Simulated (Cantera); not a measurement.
Feed: 1 mol Fe2O3, 4.8 mol SO2, 6.1 mol CO2, 0.85 mol SO3.

Equilibrium computed with Cantera from the NASA thermochemical tables; the gas is ideal and each condensed phase is pure. Candidate condensed phases: C, Fe, Fe(CO)5, FeO, FeS, FeSO4, FeS2, Fe2O3, Fe2(SO4)3, Fe3O4, S; 25 gas species. Mutual solubility and eutectic melting of coexisting phases are not modelled. Kinetics and transport are ignored.

Stable condensed phases, one row left out:

```
T in °C \ P in Pa
            1000    3500   13000   45000  160000  560000 2000000
   1527        A       A       A       A       A       A       A
   1477        A       A       A       A       A       A       A
   1427        A       A       A       A       A       A       B
   1327        A       A       A       A       C       B       B
   1277        A       A       A       C       B       B       B
   1227        A       A       C       B       B       B       B
   1177        A       C       B       B       B       B       B
   1127        C       B       B       B       B       B       B
   1077        B       B       B       B       B       B       B
   1027        B       B       B       B       B       B       B
    977        B       B       B       B       B       B       B
    927        B       B       B       B       B       B       B
    877        B       B       B       B       B       B       B
```

A: Fe3O4; B: Fe2O3; C: Fe2O3 + Fe3O4.

Q: Give the row for 1377 °C.

A: 1000: Fe3O4; 3500: Fe3O4; 13000: Fe3O4; 45000: Fe3O4; 160000: Fe3O4; 560000: Fe2O3; 2000000: Fe2O3.
